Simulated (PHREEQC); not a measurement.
Part of a PHREEQC output (ion-association model, wateq4f.dat) (species under 1e-09 mol/kgw left out):

```
Initial solution 1.

-----------------------------Solution composition------------------------------

	Elements           Molality       Moles

	C(4)              5.600e-05   5.600e-05
	F                 9.800e-03   9.800e-03
	K                 3.900e-01   3.900e-01
	N(-3)             3.800e-02   3.800e-02
	P                 1.300e-01   1.300e-01

----------------------------Description of solution----------------------------

                                       pH  =  12.155      Charge balance
                                       pe  =   4.000
                        Activity of water  =   0.990
                 Ionic strength (mol/kgw)  =   7.228e-01
                       Mass of water (kg)  =   1.000e+00
                 Total alkalinity (eq/kg)  =   2.882e-01
                       Total CO2 (mol/kg)  =   5.600e-05
                       Temperature (°C)  =  20.00
                  Electrical balance (eq)  =   1.640e-13
 Percent error, 100*(Cat-|An|)/(Cat+|An|)  =   0.00
                               Iterations  =  10
                                  Total H  = 1.111680e+02
                                  Total O  = 5.604224e+01

----------------------------Distribution of species----------------------------

                                               Log       Log       Log    mole V
   Species          Molality    Activity  Molality  Activity     Gamma  cm³/mol

   OH-             1.585e-02   9.602e-03    -1.800    -2.018    -0.218     (0)
   H2O             5.551e+01   9.901e-01     1.744    -0.004     0.000     18.05
C(4)          5.600e-05
   CO3-2           5.572e-05   1.146e-05    -4.254    -4.941    -0.687     (0)
   HCO3-           2.829e-07   1.905e-07    -6.548    -6.720    -0.172     (0)
F             9.800e-03
   F-              9.800e-03   5.936e-03    -2.009    -2.226    -0.218     (0)
K             3.900e-01
   K+              3.870e-01   2.403e-01    -0.412    -0.619    -0.207     (0)
   KHPO4-          3.013e-03   2.029e-03    -2.521    -2.693    -0.172     (0)
N(-3)         3.800e-02
   NH3             3.791e-02   3.791e-02    -1.421    -1.421     0.000     (0)
   NH4+            8.851e-05   6.672e-05    -4.053    -4.176    -0.123     (0)
P             1.300e-01
   PO4-3           1.043e-01   2.519e-03    -0.982    -2.599    -1.617     (0)
   HPO4-2          2.266e-02   4.331e-03    -1.645    -2.363    -0.719     (0)
   KHPO4-          3.013e-03   2.029e-03    -2.521    -2.693    -0.172     (0)
   H2PO4-          7.460e-08   5.024e-08    -7.127    -7.299    -0.172     (0)

------------------------------Saturation indices-------------------------------

  Phase               SI** log IAP   log K(293 K,   1 atm)

  CO2(g)          -11.08    -12.49   -1.41  CO2
  H2(g)           -32.31    -35.44   -3.13  H2
  H2O(g)           -1.65     -0.00    1.64  H2O
  NH3(g)           -3.29     -1.42    1.87  NH3
  O2(g)           -20.30    -23.15   -2.85  O2

**For a gas, SI = log10(fugacity). Fugacity = pressure * phi / 1 atm.
  For ideal gases, phi = 1.
```

Question: What share of the P does its main species hold, and what mean charge does dissolved P carry?

Answer: PO4-3 holds 80 % of the P; over all its species the charge per P is -2.78.

This is a speciation only: nothing precipitates in the calculation. The ionic strength is past about 0.7 mol/kgw, beyond the range of this activity model, so the values are rough. Complexes and solids missing from the database can't appear. H3PO4, which wateq4f.dat lacks, is added to it with the constant of phreeqc.dat. Rows of some solids may be left out of the saturation table. The pe isn't typed and stays at its default of 4, so the indices of metals, sulfur and redox gases mean little.
